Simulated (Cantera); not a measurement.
Standard-state values (1 bar) from the NASA 1993 polynomials, evaluated with Cantera. Values are per mole of reaction as written; species without (g) are pure solids or liquids, kept so even where they would boil at 1 bar. TiO: taken at fixed stoichiometry.

3 Cl2(g) + 3 TiO → O3(g) + 3 TiCl2, with ΔH° = 223.4 kJ and ΔS° = -272.4 J/K at 300 K.

Task: How far is the shortcut ΔG° ≈ ΔH°(300 K) − T·ΔS°(300 K) from the full temperature-dependent value at 623, 723, 823, 923, 1023, 1123, 1223 K?

Result: 
```csv
T (K),shortcut (kJ),full (kJ),difference (kJ),difference in log10 K
623,393.1,389.9,3.2,-0.27
723,420.4,415.2,5.2,-0.37
823,447.6,440.2,7.4,-0.47
923,474.9,464.9,10.0,-0.56
1023,502.1,489.3,12.8,-0.65
1123,529.4,513.5,15.8,-0.74
1223,556.6,537.5,19.1,-0.81
```
The shortcut ignores the heat-capacity change of the reaction.
